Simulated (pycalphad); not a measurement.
CALPHAD calculation (pycalphad, COST 507 light-alloy database (1999)), 1 atm. These are 1990s assessments: newer ones move some temperatures and phases. The system is extrapolated from its subsystems; higher-order compounds may be missing. Amounts are mole fractions of atoms.

Problem. Give the equilibrium state of Mg-2.18Si-0.54Mn-1.04Al (at.%) at 477 °C.

Solution. 
```
T = 750.00 K, P = 101325 Pa, N = 1 mol of atoms
G = -32190 J/mol, H = 10675 J/mol, S = 57.15 J/(mol K)  (SER reference)
chemical potentials (J/mol): Mg -30865, Si -77240, Mn -48410, Al -51935
phase             fraction      x(Mg)      x(Si)      x(Mn)      x(Al)
HCP_A3              0.9241     0.9943   1.23e-06   0.000207     0.0055
MG2SI               0.0654     0.6667     0.3333       none       none
AL8MN5_D810         0.0105       none   2.04e-06     0.4966     0.5034
```

Problem. Give the equilibrium state of Mg-2.18Si-0.54Mn-1.04Al (at.%) at 677 °C.

Solution. liquid, fraction 0.995, with 2.0 Si, 0.22 Mn, 1.0 Al at.%; MN5SI3, fraction 0.005, with 37.5 Si, 62.5 Mn, no Al at.%.

Database names, with the compositions (at.%) that they take in these runs: MN5SI3: Mn 62 Si 38; MG2SI: Mg 67 Si 33; AL8MN5_D810: Al 50-58 Mn 42-50. HCP_A3 is hcp. An entry "none" or "no" means that the model of the phase leaves that element out.
